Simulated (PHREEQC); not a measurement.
PHREEQC input (ion-association model, wateq4f.dat):

```
SOLUTION 1
  temp 22
  units mol/kgw
  pH 7 charge
  S(6) 0.0159
  Al 0.0106
  Cl 0.02332
  Ni 0.00016
  F 0.0016
  Na 0.0246
END
```

Output:

```
Initial solution 1.

-----------------------------Solution composition------------------------------

	Elements           Molality       Moles

	Al                1.060e-02   1.060e-02
	Cl                2.332e-02   2.332e-02
	F                 1.600e-03   1.600e-03
	Na                2.460e-02   2.460e-02
	Ni                1.600e-04   1.600e-04
	S(6)              1.590e-02   1.590e-02

----------------------------Description of solution----------------------------

                                       pH  =   4.117      Charge balance
                                       pe  =   4.000
                        Activity of water  =   0.999
                 Ionic strength (mol/kgw)  =   5.581e-02
                       Mass of water (kg)  =   1.000e+00
                 Total alkalinity (eq/kg)  =  -1.907e-16
                       Temperature (°C)  =  22.00
                  Electrical balance (eq)  =   1.492e-16
 Percent error, 100*(Cat-|An|)/(Cat+|An|)  =   0.00
                               Iterations  =  12
                                  Total H  = 1.110127e+02
                                  Total O  = 5.556994e+01

----------------------------Distribution of species----------------------------

                                               Log       Log       Log    mole V
   Species          Molality    Activity  Molality  Activity     Gamma  cm³/mol

   H+              8.977e-05   7.630e-05    -4.047    -4.117    -0.071      0.00
   OH-             1.293e-10   1.041e-10    -9.888    -9.983    -0.094     (0)
   H2O             5.551e+01   9.989e-01     1.744    -0.000     0.000     18.06
Al            1.060e-02
   AlSO4+          6.217e-03   5.066e-03    -2.206    -2.295    -0.089     (0)
   Al+3            2.046e-03   4.735e-04    -2.689    -3.325    -0.636     (0)
   AlF+2           1.480e-03   6.797e-04    -2.830    -3.168    -0.338     (0)
   Al(SO4)2-       6.820e-04   5.558e-04    -3.166    -3.255    -0.089     (0)
   AlOH+2          1.102e-04   5.060e-05    -3.958    -4.296    -0.338     (0)
   AlF2+           5.955e-05   4.902e-05    -4.225    -4.310    -0.085     (0)
   Al(OH)2+        4.831e-06   3.977e-06    -5.316    -5.400    -0.085     (0)
   AlF3            8.878e-08   8.993e-08    -7.052    -7.046     0.006     (0)
   AlHSO4+2        7.548e-08   3.341e-08    -7.122    -7.476    -0.354     (0)
   Al(OH)3         6.047e-09   6.125e-09    -8.218    -8.213     0.006     (0)
   Al(OH)4-        1.785e-10   1.455e-10    -9.748    -9.837    -0.089     (0)
   AlF4-           6.418e-12   5.230e-12   -11.193   -11.281    -0.089     (0)
Cl            2.332e-02
   Cl-             2.332e-02   1.880e-02    -1.632    -1.726    -0.093     (0)
   NiCl+           3.109e-06   2.536e-06    -5.507    -5.596    -0.088     (0)
   NiCl2           1.709e-07   1.731e-07    -6.767    -6.762     0.006     (0)
F             1.600e-03
   AlF+2           1.480e-03   6.797e-04    -2.830    -3.168    -0.338     (0)
   AlF2+           5.955e-05   4.902e-05    -4.225    -4.310    -0.085     (0)
   F-              1.816e-07   1.462e-07    -6.741    -6.835    -0.094     (0)
   AlF3            8.878e-08   8.993e-08    -7.052    -7.046     0.006     (0)
   HF              1.565e-08   1.585e-08    -7.805    -7.800     0.006     (0)
   NaF             1.643e-09   1.664e-09    -8.784    -8.779     0.006     (0)
   NiF+            1.920e-10   1.566e-10    -9.717    -9.805    -0.088     (0)
   AlF4-           6.418e-12   5.230e-12   -11.193   -11.281    -0.089     (0)
   HF2-            1.078e-14   8.677e-15   -13.967   -14.062    -0.094     (0)
   H2F2            7.198e-16   7.291e-16   -15.143   -15.137     0.006     (0)
H(0)          8.386e-20
   H2              4.193e-20   4.247e-20   -19.377   -19.372     0.006     (0)
Na            2.460e-02
   Na+             2.418e-02   1.978e-02    -1.616    -1.704    -0.087     (0)
   NaSO4-          4.157e-04   3.422e-04    -3.381    -3.466    -0.085     (0)
   NaF             1.643e-09   1.664e-09    -8.784    -8.779     0.006     (0)
Ni            1.600e-04
   Ni+2            1.213e-04   5.369e-05    -3.916    -4.270    -0.354     (0)
   NiSO4           3.543e-05   3.589e-05    -4.451    -4.445     0.006     (0)
   NiCl+           3.109e-06   2.536e-06    -5.507    -5.596    -0.088     (0)
   NiCl2           1.709e-07   1.731e-07    -6.767    -6.762     0.006     (0)
   Ni(SO4)2-2      1.572e-08   6.960e-09    -7.803    -8.157    -0.354     (0)
   NiF+            1.920e-10   1.566e-10    -9.717    -9.805    -0.088     (0)
   NiOH+           9.612e-11   7.841e-11   -10.017   -10.106    -0.088     (0)
   Ni(OH)2         9.085e-16   9.202e-16   -15.042   -15.036     0.006     (0)
   Ni(OH)3-        1.477e-22   1.205e-22   -21.831   -21.919    -0.088     (0)
O(0)          0.000e+00
   O2              0.000e+00   0.000e+00   -54.621   -54.615     0.006     (0)
S(6)          1.590e-02
   SO4-2           7.838e-03   3.519e-03    -2.106    -2.454    -0.348     (0)
   AlSO4+          6.217e-03   5.066e-03    -2.206    -2.295    -0.089     (0)
   Al(SO4)2-       6.820e-04   5.558e-04    -3.166    -3.255    -0.089     (0)
   NaSO4-          4.157e-04   3.422e-04    -3.381    -3.466    -0.085     (0)
   NiSO4           3.543e-05   3.589e-05    -4.451    -4.445     0.006     (0)
   HSO4-           3.002e-05   2.447e-05    -4.523    -4.611    -0.089     (0)
   AlHSO4+2        7.548e-08   3.341e-08    -7.122    -7.476    -0.354     (0)
   Ni(SO4)2-2      1.572e-08   6.960e-09    -7.803    -8.157    -0.354     (0)

------------------------------Saturation indices-------------------------------

  Phase               SI** log IAP   log K(295 K,   1 atm)

  Al(OH)3(a)       -1.97      9.03   11.00  Al(OH)3
  Basaluminite      2.72     25.42   22.70  Al4(OH)10SO4
  Boehmite          0.23      9.03    8.79  AlOOH
  Bunsenite        -8.66      3.96   12.63  NiO
  Diaspore          1.96      9.03    7.06  AlOOH
  Gibbsite          0.75      9.03    8.28  Al(OH)3
  H2(g)           -16.23    -19.37   -3.14  H2
  H2O(g)           -1.59     -0.00    1.59  H2O
  Halite           -5.00     -3.43    1.58  NaCl
  Jurbanite         1.57     -1.66   -3.23  AlOHSO4
  Mirabilite       -4.61     -5.87   -1.26  Na2SO4:10H2O
  Morenosite       -4.35     -6.73   -2.38  NiSO4:7H2O
  Ni(OH)2          -6.61      3.96   10.57  Ni(OH)2
  Ni4(OH)6SO4     -26.83      5.17   32.00  Ni4(OH)6SO4
  O2(g)           -51.75    -54.62   -2.87  O2
  Retgersite       -4.68     -6.73   -2.05  NiSO4:6H2O
  Thenardite       -5.69     -5.86   -0.17  Na2SO4

**For a gas, SI = log10(fugacity). Fugacity = pressure * phi / 1 atm.
  For ideal gases, phi = 1.
```

No solid was allowed to form. Saturation is exceeded, for instance for Basaluminite, Gibbsite (slow to form); the values hold only as long as no solid forms. Fluoro complexes past AlF4- and FeF3 are missing from the database. Rows of some solids may be left out of the saturation table. The pe isn't typed and stays at its default of 4, so the indices of metals, sulfur and redox gases mean little.
